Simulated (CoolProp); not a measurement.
A single-stage vapour-compression cycle with the fluid: evaporating at 308.15 K (dew point), condensing at 330.15 K (bubble point), superheat 8 K, subcooling 5 K, compressor efficiency 0.85, no pressure losses. The same conditions are run with several fluids, on thermodynamics alone (safety and materials aside).

Computed with CoolProp (reference Helmholtz-energy equation of state of each fluid (n-perfluorohexane: Gao 2022; R236EA: Rui 2013; R1336mzz(E): Akasaka 2023; 1-butene: Lemmon 2005; tetrahydrofuran: Fiedler 2023; fluoroethane (R161): Wu 2012)).

| fluid | cooling COP | pressure ratio | discharge temperature (K) | refrigerating effect (kJ/kg) | volumetric capacity (kJ/m³) |
|---|---|---|---|---|---|
| n-perfluorohexane | 11.1 | [?] | 330.2 | [?] | 469 |
| R236EA | 11.1 | [?] | 334.3 | 136 | [?] |
| R1336mzz(E) | 11.0 | 1.94 | 334.3 | 124 | 2310 |
| 1-butene | 11.1 | 1.78 | 339.0 | 322 | [?] |
| tetrahydrofuran | 11.5 | 2.28 | 347.3 | [?] | 382 |
| fluoroethane (R161) | 10.5 | 1.69 | [?] | 294 | [?] |

Problem. What belongs in the gaps?

Solution. 
- n-perfluorohexane, pressure ratio: 2.25
- n-perfluorohexane, refrigerating effect (kJ/kg): 79.0
- R236EA, pressure ratio: 1.93
- R236EA, volumetric capacity (kJ/m³): 2460
- 1-butene, volumetric capacity (kJ/m³): 3020
- tetrahydrofuran, refrigerating effect (kJ/kg): 417
- fluoroethane (R161), discharge temperature (K): 347.1
- fluoroethane (R161), volumetric capacity (kJ/m³): 7850

The compression ends wet for: n-perfluorohexane.
